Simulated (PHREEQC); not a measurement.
Part of a PHREEQC output (ion-association model, phreeqc.dat) (species under 1e-09 mol/kgw left out):

```
Initial solution 1.

-----------------------------Solution composition------------------------------

	Elements           Molality       Moles

	F                 8.006e-02   8.006e-02
	K                 5.500e-05   5.500e-05
	Si                1.000e-02   1.000e-02

----------------------------Description of solution----------------------------

                                       pH  =   1.740      Charge balance
                                       pe  =   4.000
    Specific Conductance (µS/cm,  25°C)  = 6545
                        Density (g/cm³)  =   0.99821
                               Volume (L)  =   1.00364
                        Activity of water  =   0.999
                 Ionic strength (mol/kgw)  =   3.090e-02
                       Mass of water (kg)  =   1.000e+00
                 Total alkalinity (eq/kg)  =  -8.000e-02
                       Temperature (°C)  =  25.00
                  Electrical balance (eq)  =  -5.249e-15
 Percent error, 100*(Cat-|An|)/(Cat+|An|)  =  -0.00
                               Iterations  =  14
                                  Total H  = 1.110524e+02
                                  Total O  = 5.550622e+01

----------------------------Distribution of species----------------------------

                                               Log       Log       Log    mole V
   Species          Molality    Activity  Molality  Activity     Gamma  cm³/mol

   H+              2.084e-02   1.820e-02    -1.681    -1.740    -0.059      0.00
   H2O             5.551e+01   9.991e-01     1.744    -0.000     0.000     18.07
F             8.006e-02
   HF              1.910e-02   1.923e-02    -1.719    -1.716     0.003     12.50
   SiF6-2          1.000e-02   5.269e-03    -2.000    -2.278    -0.278     43.12
   F-              8.369e-04   7.048e-04    -3.077    -3.152    -0.075     -1.18
   HF2-            6.133e-05   5.201e-05    -4.212    -4.284    -0.072     22.20
K             5.500e-05
   K+              5.500e-05   4.637e-05    -4.260    -4.334    -0.074      9.13
Si            1.000e-02
   SiF6-2          1.000e-02   5.269e-03    -2.000    -2.278    -0.278     43.12
   H4SiO4          2.563e-07   2.582e-07    -6.591    -6.588     0.003     52.08

------------------------------Saturation indices-------------------------------

  Phase               SI** log IAP   log K(298 K,   1 atm)

  Chalcedony       -3.04     -6.59   -3.55  SiO2
  H2(g)           -11.53    -14.63   -3.10  H2
  H2O(g)           -1.50     -0.00    1.50  H2O
  O2(g)           -60.23    -63.12   -2.89  O2
  Quartz           -2.61     -6.59   -3.98  SiO2
  SiO2(a)          -3.88     -6.59   -2.71  SiO2

**For a gas, SI = log10(fugacity). Fugacity = pressure * phi / 1 atm.
  For ideal gases, phi = 1.
```

### Question
What share of the F does its main species hold, and what mean charge does dissolved F carry?

### Answer
SiF6-2 holds 75 % of the F; over all its species the charge per F is -0.26.

Precipitation was switched off in this run. SiF6-2 is the database's only silicon fluoride. Rows of some solids may be left out of the saturation table. The pe isn't typed and stays at its default of 4, so the indices of metals, sulfur and redox gases mean little. The printed conductance leaves out ions that have no diffusion coefficient in the database.
